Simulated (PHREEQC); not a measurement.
Consider water at 25 °C with 0.0039 mol NH4HS, 0.15 mol NaCl and 0.0081 mol NaAsO2 per kg of water. Closed to the air; pH follows from the charge balance.

All values are PHREEQC results (ion-association model, wateq4f.dat), not measurements.

This is a speciation only: nothing precipitates in the calculation.

Order these As species by the share of As that they hold, largest first: AsS(OH)(HS)-, H2AsO3-, H3AsO3.

H2AsO3- (75 %), AsS(OH)(HS)- (22 %), H3AsO3 (3.7 %)

The pH is 10.32 and the ionic strength 0.159 mol/kgw. The polysulfide entries of wateq4f.dat were taken out for this run.
